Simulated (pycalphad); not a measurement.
# Effect of Ti content in Si-Ti

Computed with pycalphad from the COST 507 light-alloy database (1999), at 1 atm. The data set is of 1999 and partly superseded. Amounts are mole fractions of atoms.

```
alloy             liquidus (K)   first solid  solidus (K)                phases at 900 K
----------------  ------------  ------------  -----------  -----------------------------
Si-16.2Ti (at.%)          1633  diamond (Si)         1604  diamond (Si) 0.51, SI2TI 0.49
Si-32.4Ti (at.%)          1756         SI2TI         1604  SI2TI 0.97, diamond (Si) 0.03
Si-64.8Ti (at.%)           ___           ___          ___                            ___
```

Question: Some entries are withheld; supply them.

Answer: 
- Si-64.8Ti (at.%), liquidus (K): 2383
- Si-64.8Ti (at.%), first solid: SI3TI5
- Si-64.8Ti (at.%), solidus (K): 1613
- Si-64.8Ti (at.%), phases at 900 K: SI3TI5 0.83, SITI3 0.17

Database names, with the compositions (at.%) that they take in these runs: SI2TI: Si 67 Ti 33; SI3TI5: Ti 63 Si 36; SITI3: Ti 75 Si 25.
